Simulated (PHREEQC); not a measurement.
PHREEQC input (ion-association model, phreeqc.dat):

```
SOLUTION 1
  temp 25
  units mmol/kgw
  pH 7 charge
  K 8.8
END
```

Output (species under 1e-08 mol/kgw left out):

```
Initial solution 1.

-----------------------------Solution composition------------------------------

	Elements           Molality       Moles

	K                 8.800e-03   8.800e-03

----------------------------Description of solution----------------------------

                                       pH  =  11.896      Charge balance
                                       pe  =   4.000
    Specific Conductance (µS/cm,  25°C)  = 2234
                        Density (g/cm³)  =   0.99749
                               Volume (L)  =   1.00301
                        Activity of water  =   1.000
                 Ionic strength (mol/kgw)  =   8.800e-03
                       Mass of water (kg)  =   1.000e+00
                 Total alkalinity (eq/kg)  =   8.800e-03
                       Temperature (°C)  =  25.00
                  Electrical balance (eq)  =   1.388e-17
 Percent error, 100*(Cat-|An|)/(Cat+|An|)  =   0.00
                               Iterations  =   7
                                  Total H  = 1.110212e+02
                                  Total O  = 5.551502e+01

----------------------------Distribution of species----------------------------

                                               Log       Log       Log    mole V
   Species          Molality    Activity  Molality  Activity     Gamma  cm³/mol

   OH-             8.800e-03   7.967e-03    -2.056    -2.099    -0.043     -4.04
   H2O             5.551e+01   9.997e-01     1.744    -0.000     0.000     18.07
K             8.800e-03
   K+              8.800e-03   7.969e-03    -2.056    -2.099    -0.043      9.06

------------------------------Saturation indices-------------------------------

  Phase               SI** log IAP   log K(298 K,   1 atm)

  H2(g)           -31.84    -34.94   -3.10  H2
  H2O(g)           -1.50     -0.00    1.50  H2O
  O2(g)           -19.60    -22.50   -2.89  O2

**For a gas, SI = log10(fugacity). Fugacity = pressure * phi / 1 atm.
  For ideal gases, phi = 1.
```

No solid was allowed to form. Rows of some solids may be left out of the saturation table. The pe isn't typed and stays at its default of 4, so the indices of metals, sulfur and redox gases mean little.
